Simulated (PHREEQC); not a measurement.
# Metal-bearing waste water: speciation

A solution holds 8 mmol/kgw MnSO4, 98 mmol/kgw CaCl2 and 0.14 mmol/kgw Na2SO4, at 25 °C. Closed to the air; pH follows from the charge balance.

All values are PHREEQC results (ion-association model, phreeqc.dat), not measurements.

### Question
Give the saturation index SI = log(IAP/K) of Pyrochroite (Mn(OH)2), Gypsum (CaSO4:2H2O), before anything precipitates. Which could form?

### Answer
Pyrochroite -4.72; Gypsum -0.03. All of them are undersaturated. (pH 6.61.)
